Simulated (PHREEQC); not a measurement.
Part of a PHREEQC output (ion-association model, wateq4f.dat) (species under 1e-09 mol/kgw left out):

```
Initial solution 1.

-----------------------------Solution composition------------------------------

	Elements           Molality       Moles

	C(4)              1.348e-05   1.348e-05  Equilibrium with CO2(g)
	F                 2.650e-02   2.650e-02
	N(-3)             3.400e-03   3.400e-03
	S(6)              6.700e-03   6.700e-03
	Si                1.700e-03   1.700e-03
	Tma               7.700e-03   7.700e-03

----------------------------Description of solution----------------------------

                                       pH  =   2.271      Charge balance
                                       pe  =   4.000
                        Activity of water  =   0.999
                 Ionic strength (mol/kgw)  =   2.367e-02
                       Mass of water (kg)  =   1.000e+00
                 Total alkalinity (eq/kg)  =  -2.880e-02
                       Total CO2 (mol/kg)  =   1.348e-05
                       Temperature (°C)  =  25.00
                  Electrical balance (eq)  =  -1.475e-17
 Percent error, 100*(Cat-|An|)/(Cat+|An|)  =  -0.00
                               Iterations  =  20
                                  Total H  = 1.110480e+02
                                  Total O  = 5.553304e+01

----------------------------Distribution of species----------------------------

                                               Log       Log       Log    mole V
   Species          Molality    Activity  Molality  Activity     Gamma  cm³/mol

   H+              6.067e-03   5.359e-03    -2.217    -2.271    -0.054      0.00
   H2O             5.551e+01   9.993e-01     1.744    -0.000     0.000     18.07
C(4)          1.348e-05
   CO2             1.348e-05   1.355e-05    -4.870    -4.868     0.002     (0)
   HCO3-           1.296e-09   1.124e-09    -8.888    -8.949    -0.062     (0)
F             2.650e-02
   HF              1.325e-02   1.332e-02    -1.878    -1.875     0.002     (0)
   F-              1.933e-03   1.658e-03    -2.714    -2.780    -0.067     (0)
   SiF6-2          1.700e-03   9.547e-04    -2.770    -3.020    -0.251     (0)
   H2F2            4.600e-04   4.625e-04    -3.337    -3.335     0.002     (0)
   HF2-            9.880e-05   8.474e-05    -4.005    -4.072    -0.067     (0)
N(-3)         3.400e-03
   NH4+            3.284e-03   2.831e-03    -2.484    -2.548    -0.064     (0)
   NH4SO4-         1.162e-04   1.006e-04    -3.935    -3.998    -0.063     (0)
S(6)          6.700e-03
   SO4-2           4.920e-03   2.757e-03    -2.308    -2.560    -0.252     (0)
   HSO4-           1.664e-03   1.436e-03    -2.779    -2.843    -0.064     (0)
   NH4SO4-         1.162e-04   1.006e-04    -3.935    -3.998    -0.063     (0)
Si            1.700e-03
   SiF6-2          1.700e-03   9.547e-04    -2.770    -3.020    -0.251     (0)
   H4SiO4          3.656e-08   3.676e-08    -7.437    -7.435     0.002     (0)
Tma           7.700e-03
   Tma+            7.700e-03   6.625e-03    -2.114    -2.179    -0.065     (0)

------------------------------Saturation indices-------------------------------

  Phase               SI** log IAP   log K(298 K,   1 atm)

  Chalcedony       -3.88     -7.43   -3.55  SiO2
  CO2(g)           -3.40     -4.87   -1.47  CO2
  Cristobalite     -3.85     -7.43   -3.59  SiO2
  H2(g)           -12.54    -15.69   -3.15  H2
  H2O(g)           -1.51     -0.00    1.51  H2O
  NH3(g)          -11.29     -9.52    1.77  NH3
  O2(g)           -58.10    -61.00   -2.89  O2
  Quartz           -3.45     -7.43   -3.98  SiO2
  Silicagel        -4.42     -7.43   -3.02  SiO2
  SiO2(a)          -4.72     -7.43   -2.71  SiO2

**For a gas, SI = log10(fugacity). Fugacity = pressure * phi / 1 atm.
  For ideal gases, phi = 1.
```

What share of the N does its main species hold, and what mean charge does dissolved N carry?

NH4+ holds 97 % of the N; over all its species the charge per N is 0.93.

This is a speciation only: nothing precipitates in the calculation. (CH3)4N+ isn't in the database: it is added as a free cation with an ion size of 4 Å. SiF6-2 is the database's only silicon fluoride. Rows of some solids may be left out of the saturation table. The pe isn't typed and stays at its default of 4, so the indices of metals, sulfur and redox gases mean little.
